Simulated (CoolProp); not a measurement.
Isopentane at 339.43 K and 0.078 MPa is throttled through a valve to 0.0294 MPa with no heat exchange. Each further row changes one setting.

The numbers come from the reference Helmholtz-energy equation of state, Lemmon 2006 in CoolProp. It is a short technical equation, of lower accuracy than the large ones.

| case | temperature change (K) | final density (kg/m³) |
|---|---|---|
| as stated | -1.0 | 0.760 |
| outlet pressure 0.00882 MPa | -1.4 | 0.227 |
| outlet pressure 0.0382 MPa | -0.8 | 0.990 |
